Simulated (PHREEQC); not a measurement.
Part of a PHREEQC output (ion-association model, phreeqc.dat) (species under 1e-09 mol/kgw left out):

```
Initial solution 1.

-----------------------------Solution composition------------------------------

	Elements           Molality       Moles

	K                 1.410e-04   1.410e-04
	N(-3)             1.300e-02   1.300e-02
	P                 4.700e-05   4.700e-05

----------------------------Description of solution----------------------------

                                       pH  =  10.852      Charge balance
                                       pe  =   4.000
    Specific Conductance (µS/cm,  20°C)  = 129
                        Density (g/cm³)  =   0.99813
                               Volume (L)  =   1.00211
                        Activity of water  =   1.000
                 Ionic strength (mol/kgw)  =   6.470e-04
                       Mass of water (kg)  =   1.000e+00
                 Total alkalinity (eq/kg)  =   1.309e-02
                       Temperature (°C)  =  20.00
                  Electrical balance (eq)  =  -7.920e-14
 Percent error, 100*(Cat-|An|)/(Cat+|An|)  =  -0.00
                               Iterations  =   8
                                  Total H  = 1.110524e+02
                                  Total O  = 5.550691e+01

----------------------------Distribution of species----------------------------

                                               Log       Log       Log    mole V
   Species          Molality    Activity  Molality  Activity     Gamma  cm³/mol

   OH-             5.015e-04   4.873e-04    -3.300    -3.312    -0.012     -4.33
   H2O             5.551e+01   9.998e-01     1.744    -0.000     0.000     18.05
K             1.410e-04
   K+              1.410e-04   1.370e-04    -3.851    -3.863    -0.012      8.83
   KHPO4-          1.115e-08   1.084e-08    -7.953    -7.965    -0.012     38.48
N(-3)         1.300e-02
   NH3             1.254e-02   1.255e-02    -1.902    -1.901     0.000     24.19
   NH4+            4.560e-04   4.430e-04    -3.341    -3.354    -0.013     17.79
P             4.700e-05
   HPO4-2          4.546e-05   4.057e-05    -4.342    -4.392    -0.049      6.83
   PO4-3           1.523e-06   1.176e-06    -5.817    -5.929    -0.112    -22.86
   KHPO4-          1.115e-08   1.084e-08    -7.953    -7.965    -0.012     38.48
   H2PO4-          9.715e-09   9.443e-09    -8.013    -8.025    -0.012     33.31

------------------------------Saturation indices-------------------------------

  Phase               SI** log IAP   log K(293 K,   1 atm)

  H2(g)           -29.74    -32.83   -3.09  H2
  H2O(g)           -1.63     -0.00    1.63  H2O
  NH3(g)           -3.80     -1.90    1.90  NH3
  O2(g)           -25.50    -28.36   -2.85  O2

**For a gas, SI = log10(fugacity). Fugacity = pressure * phi / 1 atm.
  For ideal gases, phi = 1.
```

Problem. What share of the N does its main species hold, and what mean charge does dissolved N carry?

Solution. NH3 holds 96 % of the N; over all its species the charge per N is 0.04.

No solid was allowed to form. Rows of some solids may be left out of the saturation table. The pe isn't typed and stays at its default of 4, so the indices of metals, sulfur and redox gases mean little.
